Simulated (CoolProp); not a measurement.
Vapour-liquid equilibrium of R134a (1) + CF3OCH3 (HFE-143m) (2) at 1.95 MPa; x and y are mole fractions of (1).

Values from CoolProp's multi-fluid Helmholtz-energy mixture model, Tillner-Roth 1994 and Akasaka 2012; pair parameters Bell 2016.

Q: Give the bubble temperature and the first vapour's composition at x = 0.2, 0.5, 0.725. Is there an azeotrope?

A: x = 0.2: 71.9 °C, y = 0.219; x = 0.5: 69.4 °C, y = 0.524; x = 0.725: 67.9 °C, y = 0.742. No azeotrope shows between x = 0.05 and 0.95.

Pair parameters are fitted to limited data, so mixtures are less certain than the pure fluids.
